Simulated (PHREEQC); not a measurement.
Part of a PHREEQC output (ion-association model, phreeqc.dat) (species under 1e-09 mol/kgw left out):

```
Initial solution 1.

-----------------------------Solution composition------------------------------

	Elements           Molality       Moles

	F                 1.936e-03   1.936e-03
	N(-3)             1.712e-03   1.712e-03
	Si                5.600e-05   5.600e-05

----------------------------Description of solution----------------------------

                                       pH  =   4.180      Charge balance
                                       pe  =   4.000
    Specific Conductance (µS/cm,  20°C)  = 214
                        Density (g/cm³)  =   0.99824
                               Volume (L)  =   1.00183
                        Activity of water  =   1.000
                 Ionic strength (mol/kgw)  =   1.781e-03
                       Mass of water (kg)  =   1.000e+00
                 Total alkalinity (eq/kg)  =  -2.240e-04
                       Temperature (°C)  =  20.00
                  Electrical balance (eq)  =  -1.125e-18
 Percent error, 100*(Cat-|An|)/(Cat+|An|)  =  -0.00
                               Iterations  =  12
                                  Total H  = 1.110197e+02
                                  Total O  = 5.550644e+01

----------------------------Distribution of species----------------------------

                                               Log       Log       Log    mole V
   Species          Molality    Activity  Molality  Activity     Gamma  cm³/mol

   H+              6.896e-05   6.601e-05    -4.161    -4.180    -0.019      0.00
   H2O             5.551e+01   9.999e-01     1.744    -0.000     0.000     18.05
F             1.936e-03
   F-              1.780e-03   1.698e-03    -2.750    -2.770    -0.020     -1.38
   HF              1.537e-04   1.538e-04    -3.813    -3.813     0.000     12.26
   HF2-            1.007e-06   9.611e-07    -5.997    -6.017    -0.020     21.82
   SiF6-2          7.407e-08   6.163e-08    -7.130    -7.210    -0.080     42.27
N(-3)         1.712e-03
   NH4+            1.712e-03   1.633e-03    -2.766    -2.787    -0.021     17.80
   NH3             9.834e-09   9.838e-09    -8.007    -8.007     0.000     24.19
Si            5.600e-05
   H4SiO4          5.593e-05   5.595e-05    -4.252    -4.252     0.000     52.53
   SiF6-2          7.407e-08   6.163e-08    -7.130    -7.210    -0.080     42.27

------------------------------Saturation indices-------------------------------

  Phase               SI** log IAP   log K(293 K,   1 atm)

  Chalcedony       -0.64     -4.25   -3.61  SiO2
  H2(g)           -16.40    -19.49   -3.09  H2
  H2O(g)           -1.63     -0.00    1.63  H2O
  NH3(g)           -9.91     -8.01    1.90  NH3
  O2(g)           -52.19    -55.04   -2.85  O2
  Quartz           -0.20     -4.25   -4.06  SiO2
  SiO2(a)          -1.50     -4.25   -2.75  SiO2

**For a gas, SI = log10(fugacity). Fugacity = pressure * phi / 1 atm.
  For ideal gases, phi = 1.
```

What share of the F does its main species hold, and what mean charge does dissolved F carry?

F- holds 92 % of the F; over all its species the charge per F is -0.92.

This is a speciation only: nothing precipitates in the calculation. SiF6-2 is the database's only silicon fluoride. Rows of some solids may be left out of the saturation table. The pe isn't typed and stays at its default of 4, so the indices of metals, sulfur and redox gases mean little.
